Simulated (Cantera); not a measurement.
Cantera run, input and output.

```python
import numpy as np
import cantera as ct

gas = ct.Solution("gri30.yaml")
gas.TPX = 625, 13332, {'C2H6': 1, 'O2': 2.33, 'N2': 9.8}
flame = ct.FreeFlame(gas, width=0.16)
flame.set_refine_criteria(ratio=3, slope=0.08, curve=0.16)
flame.transport_model = "mixture-averaged"
flame.solve(loglevel=0, auto=True)
z, T = flame.grid, flame.T
thick = (T[-1] - T[0]) / np.gradient(T, z).max()
show = ['C2H6', 'O2', 'HCN', 'H2O', 'N2O', 'CO2']
print(f"laminar burning velocity  {flame.velocity[0] * 100:.3f} cm/s")
print(f"burnt temperature         {T[-1]:.1f} K")
print(f"thermal thickness         {thick * 1e3:.4f} mm")
print(f"grid points               {len(z)}")
z0 = z[flame.heat_release_rate.argmax()]
print(f"{'z/mm':>9s}{'T/K':>9s}{'u/(m/s)':>9s}" + "".join(f"{s:>11s}" for s in show))
rows = []
for k in (-3, -2, -1.5, -1, -0.5, -0.25, 0, 0.25, 0.5, 1, 2, 4, 8):
    zz = z0 + k * thick
    rows.append([k * thick, np.interp(zz, z, T), np.interp(zz, z, flame.velocity),
                 *(np.interp(zz, z, flame.X[gas.species_index(s)]) for s in show)])
    print(f"{rows[-1][0] * 1e3:9.3f}{rows[-1][1]:9.1f}{rows[-1][2]:9.3f}" + "".join(f"{x:11.3e}" for x in rows[-1][3:]))
```

Output:

```
laminar burning velocity  105.119 cm/s
burnt temperature         2050.5 K
thermal thickness         2.6437 mm
grid points               141
     z/mm      T/K  u/(m/s)       C2H6         O2        HCN        H2O        N2O        CO2
   -7.931    625.3    1.056  7.587e-02  1.767e-01  6.095e-10  7.565e-05  1.274e-13  2.706e-07
   -5.287    628.1    1.067  7.540e-02  1.754e-01  9.440e-09  6.167e-04  2.138e-12  4.448e-06
   -3.966    639.9    1.095  7.463e-02  1.731e-01  6.198e-08  2.451e-03  1.498e-11  3.065e-05
   -2.644    716.1    1.245  7.106e-02  1.642e-01  5.954e-07  1.186e-02  1.586e-10  3.173e-04
   -1.322   1096.9    1.986  4.602e-02  1.229e-01  5.579e-06  5.098e-02  1.648e-09  3.283e-03
   -0.661   1439.8    2.690  1.753e-02  8.163e-02  1.351e-05  8.458e-02  3.896e-09  8.034e-03
    0.000   1748.3    3.343  1.249e-03  3.985e-02  2.826e-05  1.154e-01  6.190e-09  1.529e-02
    0.661   1917.4    3.689  1.231e-05  1.534e-02  4.422e-05  1.322e-01  6.510e-09  2.269e-02
    1.322   1982.6    3.814  1.177e-07  5.426e-03  4.974e-05  1.376e-01  6.242e-09  2.864e-02
    2.644   2014.4    3.867  5.637e-10  8.507e-04  4.197e-05  1.373e-01  5.163e-09  3.571e-02
    5.287   2023.1    3.876  4.853e-13  2.416e-04  2.250e-05  1.346e-01  3.433e-09  4.014e-02
   10.575   2027.3    3.881  9.727e-18  2.076e-04  6.591e-06  1.340e-01  1.972e-09  4.117e-02
   21.150   2033.0    3.890  3.118e-21  1.811e-04  9.772e-07  1.343e-01  1.336e-09  4.114e-02
```

Computed with Cantera and GRI-Mech 3.0 (53 species, 325 reactions). Burning velocities carry a grid error of a few per cent, more on coarse grids.
